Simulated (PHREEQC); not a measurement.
Na2CO3 is added in steps, without added water, to 1 kg of water holding 3.9 mmol/kgw NaH2PO4, 1 mmol/kgw H2SO4 and 6.3 mmol/kgw H3AsO4, at 93 °C. Oxygen is held at 0.21 atm. CO2 from the air is kept out. The run lets Mirabilite, Nahcolite, Natron precipitate or redissolve, and no other solid.

Base run: PHREEQC, ion-association model, wateq4f.dat. Each further column changes one thing. The table gives pH.

| Na2CO3 added (mol) | base | diluted 2-fold with water | NaH2PO4 from 0.0039 to 0.00039 mol/kgw | diluted 100-fold with water | no solid may form |
|---|---|---|---|---|---|
| 0 | 2.54 | 2.71 | 2.42 | 4.10 | 2.54 |
| 0.00405 | 4.23 | 6.52 | 4.16 | ___ | 4.23 |
| 0.0081 | 6.48 | 7.55 | 6.62 | 9.74 | 6.48 |
| 0.01215 | 6.95 | 8.71 | 7.26 | 9.79 | 6.95 |
| 0.01485 | 7.28 | 8.94 | 7.88 | 9.82 | 7.28 |
| 0.0189 | 7.96 | 9.11 | 8.54 | 9.84 | 7.96 |
| 0.02295 | 8.44 | 9.20 | 8.78 | 9.86 | 8.44 |
| 0.027 | 8.66 | 9.27 | ___ | ___ | 8.66 |

Task: Fill in the missing entries.

Result: 
- 0.00405, diluted 100-fold with water: 9.61
- 0.027, NaH2PO4 from 0.0039 to 0.00039 mol/kgw: 8.92
- 0.027, diluted 100-fold with water: 9.87

H3PO4, which wateq4f.dat lacks, is added to it with the constant of phreeqc.dat. Away from 25 °C the constants follow the database's enthalpies or fits; those with neither stay at their 25 °C values.
